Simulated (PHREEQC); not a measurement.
Part of a PHREEQC output (ion-association model, phreeqc.dat) (species under 1e-09 mol/kgw left out):

```
Initial solution 1.

-----------------------------Solution composition------------------------------

	Elements           Molality       Moles

	C(4)              2.400e-02   2.400e-02
	K                 4.800e-02   4.800e-02
	Tma               2.800e-03   2.800e-03

----------------------------Description of solution----------------------------

                                       pH  =  11.457      Charge balance
                                       pe  =   4.000
    Specific Conductance (µS/cm,  25°C)  = 6058
                        Density (g/cm³)  =   1.00027
                               Volume (L)  =   1.00332
                        Activity of water  =   0.999
                 Ionic strength (mol/kgw)  =   7.390e-02
                       Mass of water (kg)  =   1.000e+00
                 Total alkalinity (eq/kg)  =   5.080e-02
                       Total CO2 (mol/kg)  =   2.400e-02
                       Temperature (°C)  =  25.00
                  Electrical balance (eq)  =  -9.500e-11
 Percent error, 100*(Cat-|An|)/(Cat+|An|)  =  -0.00
                               Iterations  =   8
                                  Total H  = 1.110170e+02
                                  Total O  = 5.558192e+01

----------------------------Distribution of species----------------------------

                                               Log       Log       Log    mole V
   Species          Molality    Activity  Molality  Activity     Gamma  cm³/mol

   OH-             3.693e-03   2.896e-03    -2.433    -2.538    -0.106     -3.80
   H2O             5.551e+01   9.987e-01     1.744    -0.001     0.000     18.07
C(4)          2.400e-02
   CO3-2           2.310e-02   9.761e-03    -1.636    -2.011    -0.374     -4.33
   HCO3-           9.011e-04   7.265e-04    -3.045    -3.139    -0.094     25.08
   CO2             5.612e-09   5.709e-09    -8.251    -8.243     0.007     34.43
K             4.800e-02
   K+              4.800e-02   3.773e-02    -1.319    -1.423    -0.105      9.21
Tma           2.800e-03
   Tma+            2.800e-03   2.213e-03    -2.553    -2.655    -0.102     (0)

------------------------------Saturation indices-------------------------------

  Phase               SI** log IAP   log K(298 K,   1 atm)

  CO2(g)           -6.78     -8.24   -1.47  CO2
  H2(g)           -30.96    -34.06   -3.10  H2
  H2O(g)           -1.50     -0.00    1.50  H2O
  O2(g)           -21.36    -24.25   -2.89  O2

**For a gas, SI = log10(fugacity). Fugacity = pressure * phi / 1 atm.
  For ideal gases, phi = 1.
```

**Question.** What share of the C does its main species hold, and what mean charge does dissolved C carry?

**Answer.** CO3-2 holds 96 % of the C; over all its species the charge per C is -1.96.

Precipitation was switched off in this run. Species that the database lacks are ignored. (CH3)4N+ isn't in the database: it is added as a free cation with an ion size of 4 Å. Rows of some solids may be left out of the saturation table. The pe isn't typed and stays at its default of 4, so the indices of metals, sulfur and redox gases mean little. The printed conductance leaves out ions that have no diffusion coefficient in the database.
